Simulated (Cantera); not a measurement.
Feed: 1 mol CuO, 11 mol CO, 0.58 mol N2, 0.41 mol C, at 6.60 bar.

These are equilibrium values from Cantera (NASA tables, ideal gas, pure condensed phases), not measurements of a reactor. Candidate condensed phases: C, Cu, CuO, Cu2O; 27 gas species. The numbers say what is thermodynamically allowed, not how fast it happens. All values below are at 1773 K.

Base state: CO 0.902, CO2 0.0492, N2 0.0484, Cu 5.97e-5 (mole fractions); condensed: Cu(l).

Q: What changes in the equilibrium state with this change: C from 0.41 to 0.64 mol?

A: 
```
species      before    after
----------  -------  -------
CO            0.902    0.923
N2           0.0484   0.0475
CO2          0.0492   0.0295
Cu          5.97e-5  5.97e-5
Cu(l), mol    0.999    0.999
```
